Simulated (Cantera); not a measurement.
Input: 1 mol CH2F2, 1.5 mol F2, 13 mol H2, held at 2275 °C and 16.0 Pa.

Method: chemical equilibrium by Gibbs-energy minimisation in Cantera with the NASA 1993 tables (ideal gas, pure condensed phases). Candidate condensed phases: C, C6H6, C7H8, C8H18; 95 gas species. The numbers say what is thermodynamically allowed, not how fast it happens.

Base state: H 0.713, HF 0.188, H2 0.0849, C3 0.00646, F 0.00372, C 0.00199, C2H2 (acetylene) 0.00112, C2H 0.000746 (mole fractions); condensed: C(graphite).

Problem. What changes in the equilibrium state with this change: CH2F2 replaced by CHF3?

Solution. 
| species | before | after |
|---|---|---|
| H | 0.713 | 0.676 |
| HF | 0.188 | 0.231 |
| H2 | 0.0849 | 0.0765 |
| CF | 0.000140 | 0.000182 |
| F | 0.00372 | 0.00483 |
| C2H2 (acetylene) | 0.00112 | 0.00101 |
| C2H | 0.000746 | 0.000708 |
| C | 0.00199 | 0.00199 |
| C(graphite), mol | 0.305 | 0.331 |

Problem. What changes in the equilibrium state with this change: pressure from 16.0 Pa to 30000 Pa?

Solution. 
| species | before | after |
|---|---|---|
| H2 | 0.0849 | 0.650 |
| HF | 0.188 | 0.296 |
| H | 0.713 | 0.0455 |
| CH4 | <1e-9 | 1.76e-5 |
| C2 | 0.000601 | 3.20e-7 |
| C(graphite), mol | 0.305 | 0.704 |

Problem. What changes in the equilibrium state with this change: CH2F2 replaced by c-C4F8?

Solution. 
```tsv
species	before	after
H	0.713	0.513
HF	0.188	0.421
H2	0.0849	0.0440
F	0.00372	0.0116
CF	0.000140	0.000438
C2H2 (acetylene)	0.00112	0.000580
C2H	0.000746	0.000537
C	0.00199	0.00199
C3	0.00646	0.00646
C(graphite), mol	0.305	3.35
```
The feed counts by its element totals alone.
